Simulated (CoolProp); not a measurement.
200 sccm (0 °C, 1 atm) of nitrogen bubbles through liquid acetone at 296.9 K and leaves saturated at a total pressure of 0.15 MPa (ideal gas phase). Each further row changes one setting.

The numbers come from the reference Helmholtz-energy equation of state, Lemmon 2006 in CoolProp. It is a short technical equation, of lower accuracy than the large ones.

```tsv
case	vapour pressure (kPa)	mole fraction of vapour	delivery (mg/min)	delivery (sccm)	change of delivery for a bath 1 K warmer (%)
as stated	29.1	0.194	…	48.2	…
bath temperature 301.9 K	36.0	0.240	…	63.2	…
total pressure 0.3 MPa	29.1	0.0970	55.7	21.5	4.9
```

Task: Complete the blanks.

Result: 
- as stated, delivery (mg/min): 125
- as stated, change of delivery for a bath 1 K warmer (%): 5.6
- bath temperature 301.9 K, delivery (mg/min): 164
- bath temperature 301.9 K, change of delivery for a bath 1 K warmer (%): 5.7
